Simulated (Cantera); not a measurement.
A closed system holds: 1 mol C2H2, 0.22 mol O2, 6.6 mol N2, at 10.0 mbar.

These are equilibrium values from Cantera (NASA tables, ideal gas, pure condensed phases), not measurements of a reactor. Candidate condensed phases: C, C6H6, C7H8, C8H18, H2O; 169 gas species. Ions and electrons are included (thermal ionisation). Rates play no part.

x: gas mole fraction; n: condensed amount in mol.

| T (°C) | x N2 | x N | x H | x C | x H2 | x CO | x CN | x C3 | x HCN | n C(graphite) |
|---|---|---|---|---|---|---|---|---|---|---|
| 1727 | 0.816 | 8.15e-9 | 0.00560 | 3.04e-9 | 0.119 | 0.0546 | 5.10e-6 | 2.77e-9 | 0.00459 | … |
| 2227 | 0.782 | 2.58e-6 | 0.0689 | 1.66e-5 | 0.0751 | 0.0528 | 0.000911 | 4.97e-5 | 0.0172 | … |
| 2727 | 0.683 | 0.000115 | 0.168 | 0.00507 | 0.0113 | 0.0472 | 0.0269 | 0.0312 | 0.0175 | … |
| 3227 | 0.635 | 0.00177 | 0.196 | 0.0484 | 0.00110 | 0.0441 | 0.0494 | 0.0126 | 0.00179 | 0 |
| 3727 | 0.608 | 0.0138 | 0.191 | 0.109 | 0.000143 | 0.0421 | 0.0326 | 0.000449 | 0.000117 | 0 |
| 4227 | 0.565 | 0.0677 | 0.184 | 0.128 | 2.82e-5 | 0.0403 | 0.0146 | 8.18e-6 | 8.47e-6 | 0 |
| 4727 | 0.441 | 0.220 | 0.168 | 0.127 | 6.82e-6 | 0.0341 | 0.00614 | 2.23e-7 | 7.78e-7 | 0 |

### Question
Some entries are withheld; supply them.

### Answer

- 1727, n C(graphite): 1.52
- 2227, n C(graphite): 1.38
- 2727, n C(graphite): 0.0426
